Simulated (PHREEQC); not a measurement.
Consider water at 25 °C with 1.3 mmol/kgw Pb(NO3)2 and 0.32 mmol/kgw NaH2PO4. Closed to the air; pH follows from the charge balance.

Equilibrium calculation in PHREEQC: ion-association model, wateq4f.dat.

| quantity | before | after |
|---|---|---|
| pH | 5.20 | 5.33 |
| ionic strength (mol/kgw) | 0.00415 | 0.000718 |

Task: Which change was made?
A) NaH2PO4 left out
B) NaH2PO4 from 0.00032 to 0.00064 mol/kgw
C) Pb(NO3)2 from 0.0013 to 0.00195 mol/kgw
D) Pb(NO3)2 from 0.0013 to 0.00013 mol/kgw
E) Pb(NO3)2 left out

Result: D, Pb(NO3)2 from 0.0013 to 0.00013 mol/kgw

This is a speciation only: nothing precipitates in the calculation. Some of these states are supersaturated (in Hxypyromorphite, for instance). H3PO4, which wateq4f.dat lacks, is added to it with the constant of phreeqc.dat. The database has no phosphate complexes of Pb.
